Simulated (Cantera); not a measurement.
TiO2 + CO + N2 + CH4 (carbothermic reduction)

Input: 1 mol TiO2, 2.5 mol CO, 18 mol N2, a varied amount of CH4, equilibrated at 1652 °C and 0.100 bar.

Equilibrium computed with Cantera from the NASA thermochemical tables; the gas is ideal and each condensed phase is pure. Candidate condensed phases: C, C6H6, C7H8, C8H18, H2O, Ti, TiC, TiN, TiO, TiO2, Ti2O3, Ti3O5, Ti4O7; 139 gas species. Mutual solubility and eutectic melting of coexisting phases are not modelled. TiN, TiC: taken at fixed stoichiometry. Condensed phases not in the tables: solid solutions among these carbides, nitrides and lower oxides. Equilibrium is a limit: real reactors are often held back by kinetics, nucleation or transport.

At 0.49 mol CH4 the condensed part is Ti2O3(s) + Ti3O5(s). From 0.68 mol CH4 to 1.8 mol CH4 the condensed part is TiN(s) + Ti2O3(s). At 2.5 mol CH4 the condensed part is TiC(s) + TiN(s). From 3.4 mol CH4 to 4.8 mol CH4 the condensed part is C(graphite) + TiC(s).

```json
[
 {"n(CH4) (mol)": "0.49", "log p N2": "-1.09", "log p H2": "-2.35", "log p CO": "-1.87", "log p HCN": "-6.77", "log p H": "-4.20", "log p HNC": "-8.07", "log p H2O": "-4.94", "log p C2H2 (acetylene)": "-11.86", "n Ti2O3(s)": "0.483", "n Ti3O5(s)": "0.0113", "n TiN(s)": "0", "n TiC(s)": "0", "n C(graphite)": "0"},
 {"n(CH4) (mol)": "0.68", "log p N2": "-1.10", "log p H2": "-2.22", "log p CO": "-1.85", "log p HCN": "-6.42", "log p H": "-4.13", "log p HNC": "-7.73", "log p H2O": "-5.07", "log p C2H2 (acetylene)": "-11.16", "n Ti2O3(s)": "0.439", "n Ti3O5(s)": "0", "n TiN(s)": "0.122", "n TiC(s)": "0", "n C(graphite)": "0"},
 {"n(CH4) (mol)": "0.94", "log p N2": "-1.11", "log p H2": "-2.09", "log p CO": "-1.83", "log p HCN": "-6.34", "log p H": "-4.07", "log p HNC": "-7.65", "log p H2O": "-4.95", "log p C2H2 (acetylene)": "-10.98", "n Ti2O3(s)": "0.352", "n Ti3O5(s)": "0", "n TiN(s)": "0.296", "n TiC(s)": "0", "n C(graphite)": "0"},
 {"n(CH4) (mol)": "1.3", "log p N2": "-1.13", "log p H2": "-1.97", "log p CO": "-1.80", "log p HCN": "-6.26", "log p H": "-4.00", "log p HNC": "-7.56", "log p H2O": "-4.83", "log p C2H2 (acetylene)": "-10.79", "n Ti2O3(s)": "0.232", "n Ti3O5(s)": "0", "n TiN(s)": "0.536", "n TiC(s)": "0", "n C(graphite)": "0"},
 {"n(CH4) (mol)": "1.8", "log p N2": "-1.16", "log p H2": "-1.85", "log p CO": "-1.77", "log p HCN": "-6.17", "log p H": "-3.95", "log p HNC": "-7.48", "log p H2O": "-4.72", "log p C2H2 (acetylene)": "-10.59", "n Ti2O3(s)": "0.0647", "n Ti3O5(s)": "0", "n TiN(s)": "0.871", "n TiC(s)": "0", "n C(graphite)": "0"},
 {"n(CH4) (mol)": "2.5", "log p N2": "-1.19", "log p H2": "-1.74", "log p CO": "-1.78", "log p HCN": "-4.10", "log p H": "-3.89", "log p HNC": "-5.40", "log p H2O": "-6.65", "log p C2H2 (acetylene)": "-6.42", "n Ti2O3(s)": "0", "n Ti3O5(s)": "0", "n TiN(s)": "0.523", "n TiC(s)": "0.477", "n C(graphite)": "0"},
 {"n(CH4) (mol)": "3.4", "log p N2": "-1.21", "log p H2": "-1.64", "log p CO": "-1.81", "log p HCN": "-3.39", "log p H": "-3.84", "log p HNC": "-4.70", "log p H2O": "-7.25", "log p C2H2 (acetylene)": "-4.98", "n Ti2O3(s)": "0", "n Ti3O5(s)": "0", "n TiN(s)": "0", "n TiC(s)": "1.00", "n C(graphite)": "0.269"},
 {"n(CH4) (mol)": "4.8", "log p N2": "-1.25", "log p H2": "-1.53", "log p CO": "-1.85", "log p HCN": "-3.36", "log p H": "-3.78", "log p HNC": "-4.66", "log p H2O": "-7.18", "log p C2H2 (acetylene)": "-4.87", "n Ti2O3(s)": "0", "n Ti3O5(s)": "0", "n TiN(s)": "0", "n TiC(s)": "1.00", "n C(graphite)": "1.64"}
]
```
log p: log10 of the partial pressure in bar; n: condensed amount in mol.
